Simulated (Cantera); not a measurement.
A closed system holds: 1 mol CHF3, 1 mol CH4, 0.22 mol H2, held at 600 K and 6.30 Torr.

These are equilibrium values from Cantera (NASA tables, ideal gas, pure condensed phases), not measurements of a reactor. Candidate condensed phases: C, C6H6, C7H8, C8H18; 95 gas species. Rates play no part.

Base state: HF 0.739, H2 0.222, CH4 0.0391 (mole fractions); condensed: C(graphite).

Question: What changes in the equilibrium state with this change: CH4 from 1 to 0.022 mol?

Answer: 
```json
[
 {"species": "HF", "before": "0.739", "after": "0.806"},
 {"species": "CF4", "before": "<1e-9", "after": "0.194"},
 {"species": "H2", "before": "0.222", "after": "<1e-9"},
 {"species": "CH4", "before": "0.0391", "after": "<1e-9"},
 {"species": "C(graphite), mol", "before": "1.84", "after": "0.654"}
]
```
Condensed phases not in the tables: fluorocarbon polymer. Gases not in the tables: C2F6 and larger saturated fluorocarbons.
